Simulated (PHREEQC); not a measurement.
Part of a PHREEQC output (ion-association model, wateq4f.dat) (species under 1e-09 mol/kgw left out):

```
Initial solution 1.

-----------------------------Solution composition------------------------------

	Elements           Molality       Moles

	N(5)              1.300e-02   1.300e-02
	P                 1.800e-03   1.800e-03
	Si                3.600e-06   3.600e-06

----------------------------Description of solution----------------------------

                                       pH  =   1.908      Charge balance
                                       pe  =   4.000
                        Activity of water  =   1.000
                 Ionic strength (mol/kgw)  =   1.369e-02
                       Mass of water (kg)  =   1.000e+00
                 Total alkalinity (eq/kg)  =  -1.480e-02
                       Temperature (°C)  =  25.00
                  Electrical balance (eq)  =  -1.098e-18
 Percent error, 100*(Cat-|An|)/(Cat+|An|)  =  -0.00
                               Iterations  =  10
                                  Total H  = 1.110308e+02
                                  Total O  = 5.555243e+01

----------------------------Distribution of species----------------------------

                                               Log       Log       Log    mole V
   Species          Molality    Activity  Molality  Activity     Gamma  cm³/mol

   H+              1.369e-02   1.236e-02    -1.864    -1.908    -0.044      0.00
   H2O             5.551e+01   9.995e-01     1.744    -0.000     0.000     18.07
N(5)          1.300e-02
   NO3-            1.300e-02   1.149e-02    -1.886    -1.940    -0.054     (0)
P             1.800e-03
   H3PO4           1.113e-03   1.116e-03    -2.954    -2.952     0.001     (0)
   H2PO4-          6.873e-04   6.134e-04    -3.163    -3.212    -0.049     (0)
   HPO4-2          4.886e-09   3.082e-09    -8.311    -8.511    -0.200     (0)
Si            3.600e-06
   H4SiO4          3.600e-06   3.611e-06    -5.444    -5.442     0.001     (0)

------------------------------Saturation indices-------------------------------

  Phase               SI** log IAP   log K(298 K,   1 atm)

  Chalcedony       -1.89     -5.44   -3.55  SiO2
  Cristobalite     -1.85     -5.44   -3.59  SiO2
  H2(g)           -11.82    -14.97   -3.15  H2
  H2O(g)           -1.51     -0.00    1.51  H2O
  O2(g)           -59.56    -62.45   -2.89  O2
  Quartz           -1.46     -5.44   -3.98  SiO2
  Silicagel        -2.42     -5.44   -3.02  SiO2
  SiO2(a)          -2.73     -5.44   -2.71  SiO2

**For a gas, SI = log10(fugacity). Fugacity = pressure * phi / 1 atm.
  For ideal gases, phi = 1.
```

Task: What share of the P does its main species hold, and what mean charge does dissolved P carry?

Result: H3PO4 holds 62 % of the P; over all its species the charge per P is -0.38.

This is a speciation only: nothing precipitates in the calculation. Complexes and solids missing from the database can't appear. H3PO4, which wateq4f.dat lacks, is added to it with the constant of phreeqc.dat. Rows of some solids may be left out of the saturation table. The pe isn't typed and stays at its default of 4, so the indices of metals, sulfur and redox gases mean little.
